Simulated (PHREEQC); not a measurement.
Part of a PHREEQC output (ion-association model, wateq4f.dat) (species under 1e-09 mol/kgw left out):

```
Initial solution 1.

-----------------------------Solution composition------------------------------

	Elements           Molality       Moles

	C(4)              4.700e-05   4.700e-05
	Cl                1.500e-02   1.500e-02
	K                 1.500e-02   1.500e-02
	Na                4.700e-05   4.700e-05

----------------------------Description of solution----------------------------

                                       pH  =   7.988      Charge balance
                                       pe  =   4.000
                        Activity of water  =   0.999
                 Ionic strength (mol/kgw)  =   1.505e-02
                       Mass of water (kg)  =   1.000e+00
                 Total alkalinity (eq/kg)  =   4.700e-05
                       Total CO2 (mol/kg)  =   4.700e-05
                       Temperature (°C)  =  20.00
                  Electrical balance (eq)  =  -2.678e-16
 Percent error, 100*(Cat-|An|)/(Cat+|An|)  =  -0.00
                               Iterations  =   5
                                  Total H  = 1.110125e+02
                                  Total O  = 5.550636e+01

----------------------------Distribution of species----------------------------

                                               Log       Log       Log    mole V
   Species          Molality    Activity  Molality  Activity     Gamma  cm³/mol

   OH-             7.485e-07   6.604e-07    -6.126    -6.180    -0.054     (0)
   H+              1.141e-08   1.028e-08    -7.943    -7.988    -0.046      0.00
   H2O             5.551e+01   9.995e-01     1.744    -0.000     0.000     18.05
C(4)          4.700e-05
   HCO3-           4.573e-05   4.066e-05    -4.340    -4.391    -0.051     (0)
   CO2             1.004e-06   1.007e-06    -5.998    -5.997     0.002     (0)
   CO3-2           2.665e-07   1.667e-07    -6.574    -6.778    -0.204     (0)
Cl            1.500e-02
   Cl-             1.500e-02   1.324e-02    -1.824    -1.878    -0.054     (0)
K             1.500e-02
   K+              1.500e-02   1.324e-02    -1.824    -1.878    -0.054     (0)
Na            4.700e-05
   Na+             4.700e-05   4.166e-05    -4.328    -4.380    -0.052     (0)

------------------------------Saturation indices-------------------------------

  Phase               SI** log IAP   log K(293 K,   1 atm)

  CO2(g)           -4.59     -6.00   -1.41  CO2
  H2(g)           -23.98    -27.10   -3.13  H2
  H2O(g)           -1.64     -0.00    1.64  H2O
  Halite           -7.83     -6.26    1.57  NaCl
  Nahcolite        -8.18     -8.77   -0.59  NaHCO3
  Natron          -14.03    -15.54   -1.51  Na2CO3:10H2O
  O2(g)           -36.96    -39.81   -2.85  O2
  Thermonatrite   -15.70    -15.54    0.16  Na2CO3:H2O
  Trona           -23.74    -24.31   -0.57  NaHCO3:Na2CO3:2H2O

**For a gas, SI = log10(fugacity). Fugacity = pressure * phi / 1 atm.
  For ideal gases, phi = 1.
```

### Question
What share of the C does its main species hold, and what mean charge does dissolved C carry?

### Answer
HCO3- holds 97 % of the C; over all its species the charge per C is -0.98.

Precipitation was switched off in this run. Species that the database lacks are ignored. Rows of some solids may be left out of the saturation table. The pe isn't typed and stays at its default of 4, so the indices of metals, sulfur and redox gases mean little.
